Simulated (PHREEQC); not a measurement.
PHREEQC input (ion-association model, phreeqc.dat):

```
SOLUTION 1
  temp 25
  units mol/kgw
  pH 7 charge
  S(6) 0.0172
  Al 0.0028
  Mn(2) 0.013
END
```

Output:

```
Initial solution 1.

-----------------------------Solution composition------------------------------

	Elements           Molality       Moles

	Al                2.800e-03   2.800e-03
	Mn(2)             1.300e-02   1.300e-02
	S(6)              1.720e-02   1.720e-02

----------------------------Description of solution----------------------------

                                       pH  =   4.415      Charge balance
                                       pe  =   4.000
    Specific Conductance (µS/cm,  25°C)  = 2081
                        Density (g/cm³)  =   0.99942
                               Volume (L)  =   1.00303
                        Activity of water  =   1.000
                 Ionic strength (mol/kgw)  =   4.200e-02
                       Mass of water (kg)  =   1.000e+00
                 Total alkalinity (eq/kg)  =  -9.888e-15
                       Temperature (°C)  =  25.00
                  Electrical balance (eq)  =  -3.735e-14
 Percent error, 100*(Cat-|An|)/(Cat+|An|)  =  -0.00
                               Iterations  =  11
                                  Total H  = 1.110126e+02
                                  Total O  = 5.557508e+01

----------------------------Distribution of species----------------------------

                                               Log       Log       Log    mole V
   Species          Molality    Activity  Molality  Activity     Gamma  cm³/mol

   H+              4.472e-05   3.849e-05    -4.350    -4.415    -0.065      0.00
   OH-             3.194e-10   2.628e-10    -9.496    -9.580    -0.085     -3.90
   H2O             5.551e+01   9.996e-01     1.744    -0.000     0.000     18.07
Al            2.800e-03
   AlSO4+          2.014e-03   1.674e-03    -2.696    -2.776    -0.080     (0)
   Al+3            4.016e-04   1.042e-04    -3.396    -3.982    -0.586    -41.43
   Al(SO4)2-       3.235e-04   2.689e-04    -3.490    -3.570    -0.080     (0)
   AlOH+2          5.447e-05   2.689e-05    -4.264    -4.570    -0.307    -27.31
   Al(OH)2+        6.528e-06   5.472e-06    -5.185    -5.262    -0.077     (0)
   Al(OH)3         2.073e-08   2.094e-08    -7.683    -7.679     0.004     (0)
   AlHSO4+2        1.197e-08   5.714e-09    -7.922    -8.243    -0.321     (0)
   Al(OH)4-        1.233e-09   1.025e-09    -8.909    -8.989    -0.080     (0)
H(0)          2.078e-20
   H2              1.039e-20   1.049e-20   -19.983   -19.979     0.004     28.61
Mn(2)         1.300e-02
   Mn+2            8.962e-03   4.514e-03    -2.048    -2.345    -0.298    -18.86
   MnSO4           4.038e-03   4.077e-03    -2.394    -2.390     0.004     22.54
   MnOH+           3.608e-09   3.013e-09    -8.443    -8.521    -0.078     (0)
   Mn(OH)3-        1.500e-24   1.253e-24   -23.824   -23.902    -0.078     (0)
O(0)          0.000e+00
   O2              0.000e+00   0.000e+00   -52.426   -52.422     0.004     30.40
S(6)          1.720e-02
   SO4-2           1.048e-02   5.079e-03    -1.980    -2.294    -0.314     15.17
   MnSO4           4.038e-03   4.077e-03    -2.394    -2.390     0.004     22.54
   AlSO4+          2.014e-03   1.674e-03    -2.696    -2.776    -0.080     (0)
   Al(SO4)2-       3.235e-04   2.689e-04    -3.490    -3.570    -0.080     (0)
   HSO4-           2.287e-05   1.901e-05    -4.641    -4.721    -0.080     40.44
   AlHSO4+2        1.197e-08   5.714e-09    -7.922    -8.243    -0.321     (0)

------------------------------Saturation indices-------------------------------

  Phase               SI** log IAP   log K(298 K,   1 atm)

  Al(OH)3(a)       -1.54      9.26   10.80  Al(OH)3
  Gibbsite          1.15      9.26    8.11  Al(OH)3
  H2(g)           -16.88    -19.98   -3.10  H2
  H2O(g)           -1.50     -0.00    1.50  H2O
  Hausmannite     -24.75     36.28   61.03  Mn3O4
  Manganite       -10.44     14.90   25.34  MnOOH
  O2(g)           -49.53    -52.42   -2.89  O2
  Pyrochroite      -8.72      6.48   15.20  Mn(OH)2
  Pyrolusite      -18.07     23.31   41.38  MnO2:H2O

**For a gas, SI = log10(fugacity). Fugacity = pressure * phi / 1 atm.
  For ideal gases, phi = 1.
```

This is a speciation only: nothing precipitates in the calculation. The solution is supersaturated, for example in Gibbsite (slow to form), so a real one may precipitate; this is no full list. Rows of some solids may be left out of the saturation table. The pe isn't typed and stays at its default of 4, so the indices of metals, sulfur and redox gases mean little. The printed conductance leaves out ions that have no diffusion coefficient in the database.
